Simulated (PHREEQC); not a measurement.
Part of a PHREEQC output (ion-association model, phreeqc.dat) (species under 1e-09 mol/kgw left out):

```
Initial solution 1.

-----------------------------Solution composition------------------------------

	Elements           Molality       Moles

	K                 7.600e-04   7.600e-04
	Na                6.000e-04   6.000e-04
	S(-2)             3.000e-04   3.000e-04
	Si                3.800e-04   3.800e-04

----------------------------Description of solution----------------------------

                                       pH  =   9.772      Charge balance
                                       pe  =   4.000
    Specific Conductance (µS/cm,  65°C)  = 517
                        Density (g/cm³)  =   0.98062
                               Volume (L)  =   1.01986
                        Activity of water  =   1.000
                 Ionic strength (mol/kgw)  =   1.364e-03
                       Mass of water (kg)  =   1.000e+00
                 Total alkalinity (eq/kg)  =   1.360e-03
                       Temperature (°C)  =  65.00
                  Electrical balance (eq)  =  -3.227e-19
 Percent error, 100*(Cat-|An|)/(Cat+|An|)  =  -0.00
                               Iterations  =   7
                                  Total H  = 1.110148e+02
                                  Total O  = 5.550852e+01

----------------------------Distribution of species----------------------------

                                               Log       Log       Log    mole V
   Species          Molality    Activity  Molality  Activity     Gamma  cm³/mol

   OH-             7.784e-04   7.442e-04    -3.109    -3.128    -0.020     -4.07
   H2O             5.551e+01   1.000e+00     1.744    -0.000     0.000     18.37
K             7.600e-04
   K+              7.600e-04   7.266e-04    -3.119    -3.139    -0.020      9.79
Na            6.000e-04
   Na+             6.000e-04   5.739e-04    -3.222    -3.241    -0.019     -0.17
S(-2)         3.000e-04
   HS-             2.971e-04   2.840e-04    -3.527    -3.547    -0.020     21.04
   S-2             2.715e-06   2.275e-06    -5.566    -5.643    -0.077     (0)
   H2S             1.888e-07   1.888e-07    -6.724    -6.724     0.000     37.26
Si            3.800e-04
   H3SiO4-         2.771e-04   2.650e-04    -3.557    -3.577    -0.019     27.84
   H4SiO4          1.019e-04   1.019e-04    -3.992    -3.992     0.000     49.88
   H2SiO4-2        9.958e-07   8.352e-07    -6.002    -6.078    -0.076     (0)

------------------------------Saturation indices-------------------------------

  Phase               SI** log IAP   log K(338 K,   1 atm)

  Chalcedony       -0.85     -3.99   -3.14  SiO2
  H2(g)           -27.71    -30.85   -3.14  H2
  H2O(g)           -0.61     -0.00    0.61  H2O
  H2S(g)           -5.39    -13.32   -7.93  H2S
  O2(g)           -16.23    -19.30   -3.08  O2
  Quartz           -0.53     -3.99   -3.46  SiO2
  SiO2(a)          -1.57     -3.99   -2.42  SiO2
  Sulfur           16.76     20.82    4.06  S

**For a gas, SI = log10(fugacity). Fugacity = pressure * phi / 1 atm.
  For ideal gases, phi = 1.
```

### Question
What share of the Si does its main species hold, and what mean charge does dissolved Si carry?

### Answer
H3SiO4- holds 73 % of the Si; over all its species the charge per Si is -0.73.

This is a speciation only: nothing precipitates in the calculation. Species that the database lacks are ignored. Away from 25 °C the constants follow the database's enthalpies or fits; those with neither stay at their 25 °C values. Rows of some solids may be left out of the saturation table. The pe isn't typed and stays at its default of 4, so the indices of metals, sulfur and redox gases mean little. The printed conductance leaves out ions that have no diffusion coefficient in the database. Solids whose constants lack an enthalpy keep their 25 °C log K in the table.
